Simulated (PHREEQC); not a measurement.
PHREEQC input (ion-association model, phreeqc.dat):

```
SOLUTION 1
  temp 81
  units mol/kgw
  pH 7 charge
  S(-2) 0.099
  Na 0.198
  Cl 0.0009
END
```

Output:

```
Initial solution 1.

-----------------------------Solution composition------------------------------

	Elements           Molality       Moles

	Cl                9.000e-04   9.000e-04
	Na                1.980e-01   1.980e-01
	S(-2)             9.900e-02   9.900e-02

----------------------------Description of solution----------------------------

                                       pH  =  11.078      Charge balance
                                       pe  =   4.000
    Specific Conductance (µS/cm,  81°C)  = 51310
                        Density (g/cm³)  =   0.97857
                               Volume (L)  =   1.03072
                        Activity of water  =   0.994
                 Ionic strength (mol/kgw)  =   2.476e-01
                       Mass of water (kg)  =   1.000e+00
                 Total alkalinity (eq/kg)  =   1.971e-01
                       Temperature (°C)  =  81.00
                  Electrical balance (eq)  =  -1.010e-12
 Percent error, 100*(Cat-|An|)/(Cat+|An|)  =  -0.00
                               Iterations  =   9
                                  Total H  = 1.111103e+02
                                  Total O  = 5.555469e+01

----------------------------Distribution of species----------------------------

                                               Log       Log       Log    mole V
   Species          Molality    Activity  Molality  Activity     Gamma  cm³/mol

   OH-             4.847e-02   3.208e-02    -1.314    -1.494    -0.179     -3.68
   H+              1.084e-11   8.349e-12   -10.965   -11.078    -0.113      0.00
   H2O             5.551e+01   9.941e-01     1.744    -0.003     0.000     18.55
Cl            9.000e-04
   Cl-             9.000e-04   6.048e-04    -3.046    -3.218    -0.173     18.02
H(0)          5.830e-34
   H2              2.915e-34   3.086e-34   -33.535   -33.511     0.025     28.57
Na            1.980e-01
   Na+             1.980e-01   1.406e-01    -0.703    -0.852    -0.149      0.65
   NaOH            4.262e-13   4.512e-13   -12.370   -12.346     0.025     (0)
O(0)          1.340e-10
   O2              6.701e-11   7.095e-11   -10.174   -10.149     0.025     33.21
S(-2)         9.900e-02
   S-2             4.963e-02   1.194e-02    -1.304    -1.923    -0.619     (0)
   HS-             4.937e-02   3.268e-02    -1.307    -1.486    -0.179     21.40
   H2S             8.911e-07   9.434e-07    -6.050    -6.025     0.025     37.29

------------------------------Saturation indices-------------------------------

  Phase               SI** log IAP   log K(354 K,   1 atm)

  H2(g)           -30.38    -33.51   -3.13  H2
  H2O(g)           -0.32     -0.00    0.32  H2O
  H2S(g)           -4.63    -12.56   -7.93  H2S
  Halite           -5.68     -4.07    1.61  NaCl
  O2(g)            -7.04    -10.15   -3.11  O2
  Sulfur           20.35     24.13    3.78  S

**For a gas, SI = log10(fugacity). Fugacity = pressure * phi / 1 atm.
  For ideal gases, phi = 1.
```

No solid was allowed to form. Species that the database lacks are ignored. With this much S-2 the pH rests on the database's HS-/S-2 constant; if that pK is higher, the solution is more alkaline. Away from 25 °C the constants follow the database's enthalpies or fits; those with neither stay at their 25 °C values. The database's pK near 12.9 for HS-/S-2 is now thought far too low, so its S-2 is overstated. Rows of some solids may be left out of the saturation table. The pe isn't typed and stays at its default of 4, so the indices of metals, sulfur and redox gases mean little. The printed density leaves out species that have no molar volume in the database. Solids whose constants lack an enthalpy keep their 25 °C log K in the table.
